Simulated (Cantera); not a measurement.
A perfectly stirred reactor is fed with C2H4 : O2 : N2 = 1 : 2 : 7.52 (molar parts), equivalence ratio 1.5, at 1.01 bar; it is adiabatic with a 750 K inlet, and is followed from long to short residence time, starting on the burning branch (τ in s: 0.037, 0.018, 0.0089, 0.0043, 0.0021, 0.001, 0.00051, 0.00025, 0.00012, 6e-05, 2.9e-05, 1.4e-05).

Cantera simulation using GRI-Mech 3.0 (53 species, 325 reactions); the numbers are that mechanism's predictions, not measurements. GRI-Mech 3.0 was tuned for natural gas; its chemistry of ethylene as a main component is partial and can be far from experiment.

Problem. Predict: blow-out, bracketed by the residence times tried; x(C2H4) at τ = 37.0 ms; x(O2) at τ = 37.0 ms; x(H2O) at τ = 37.0 ms; x(CH3) at τ = 37.0 ms; x(HCO) at τ = 37.0 ms; x(C2H4) at τ = 0.510 ms; x(O2) at τ = 0.510 ms; x(H2O) at τ = 0.510 ms; x(CH3) at τ = 0.510 ms; x(HCO) at τ = 0.510 ms.

Solution. blow-out, bracketed by the residence times tried: burning at 29.0 µs, out at 14.0 µs
x(C2H4) at τ = 37.0 ms: 1.52e-6
x(O2) at τ = 37.0 ms: 0.000301
x(H2O) at τ = 37.0 ms: 0.119
x(CH3) at τ = 37.0 ms: 2.60e-6
x(HCO) at τ = 37.0 ms: 1.78e-7
x(C2H4) at τ = 0.510 ms: 6.10e-5
x(O2) at τ = 0.510 ms: 0.00224
x(H2O) at τ = 0.510 ms: 0.113
x(CH3) at τ = 0.510 ms: 4.35e-5
x(HCO) at τ = 0.510 ms: 3.62e-6
